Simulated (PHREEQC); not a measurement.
0.66 g of hydrous ferric oxide (600 m²/g; 0.2 weak and 0.005 strong sites per Fe, Dzombak-Morel constants, diffuse double layer) in 1 kg of water with 0.3 mol/kgw of an inert sodium salt and 5e-06 mol NiCl2, 1.6e-06 mol NaH2PO4 and 1.1e-05 mol NaAsO2, at 25 °C; the pH is set by adding NaOH or the inert anion's acid. No oxygen is let in. The system is closed to CO2. Nothing may precipitate in this run.

Base run: PHREEQC, ion-association model, wateq4f.dat. Each further column changes one thing. The table gives As sorbed (%).

```json
[
 {"pH": "3", "base": "73.2", "no electrostatic term (-no_edl)": "2.1", "background salt from 0.3 to 0.03 mol/kgw": "95.3", "oxide from 0.66 to 3.3 g/kgw": "93.2"},
 {"pH": "3.75", "base": "93.4", "no electrostatic term (-no_edl)": "10.6", "background salt from 0.3 to 0.03 mol/kgw": "98.7", "oxide from 0.66 to 3.3 g/kgw": "98.6"},
 {"pH": "4.88", "base": "99.0", "no electrostatic term (-no_edl)": "61.4", "background salt from 0.3 to 0.03 mol/kgw": "99.5", "oxide from 0.66 to 3.3 g/kgw": "99.8"},
 {"pH": "5.62", "base": "99.5", "no electrostatic term (-no_edl)": "89.6", "background salt from 0.3 to 0.03 mol/kgw": "99.6", "oxide from 0.66 to 3.3 g/kgw": "99.9"},
 {"pH": "6.38", "base": "99.6", "no electrostatic term (-no_edl)": "97.8", "background salt from 0.3 to 0.03 mol/kgw": "99.6", "oxide from 0.66 to 3.3 g/kgw": "99.9"},
 {"pH": "7.12", "base": "99.7", "no electrostatic term (-no_edl)": "99.4", "background salt from 0.3 to 0.03 mol/kgw": "99.7", "oxide from 0.66 to 3.3 g/kgw": "99.9"},
 {"pH": "8.25", "base": "99.6", "no electrostatic term (-no_edl)": "99.6", "background salt from 0.3 to 0.03 mol/kgw": "99.6", "oxide from 0.66 to 3.3 g/kgw": "99.9"},
 {"pH": "9", "base": "99.3", "no electrostatic term (-no_edl)": "98.9", "background salt from 0.3 to 0.03 mol/kgw": "99.4", "oxide from 0.66 to 3.3 g/kgw": "99.9"}
]
```

H3PO4, which wateq4f.dat lacks, is added to it with the constant of phreeqc.dat. The database has no phosphate complexes of Ni. The oxide is taken as insoluble; below pH 4 it would dissolve.
